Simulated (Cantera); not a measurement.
Cantera with NASA thermochemical tables; ideal gases at 1 bar, condensed phases pure. Values are per mole of reaction as written; species without (g) are pure solids or liquids, kept so even where they would boil at 1 bar. NbO: taken at fixed stoichiometry.

NbO2(g) + H2(g) ⇌ H2O2(g) + Nb

```
T (K)  ΔH° (kJ)  ΔS° (J/K)  ΔG° (kJ)  log10 K
-----  --------  ---------  --------  -------
575         [?]        [?]       [?]      [?]
625        62.4     -135.7     147.2   -12.30
675        62.4     -135.8     154.0   -11.92
725        62.4     -135.8     160.8   -11.59
775        62.4     -135.7     167.6   -11.30
825         [?]        [?]       [?]      [?]
875        62.6     -135.5     181.2   -10.81
925        62.7     -135.3     187.9   -10.61
975        62.9     -135.1     194.7   -10.43
1025       63.2     -134.9     201.4   -10.27
1075       63.4     -134.7     208.2   -10.12
```

Question: What belongs in the gaps?

Answer: 
- 575, ΔH° (kJ): 62.5
- 575, ΔS° (J/K): -135.6
- 575, ΔG° (kJ): 140.4
- 575, log10 K: -12.76
- 825, ΔH° (kJ): 62.5
- 825, ΔS° (J/K): -135.6
- 825, ΔG° (kJ): 174.4
- 825, log10 K: -11.04
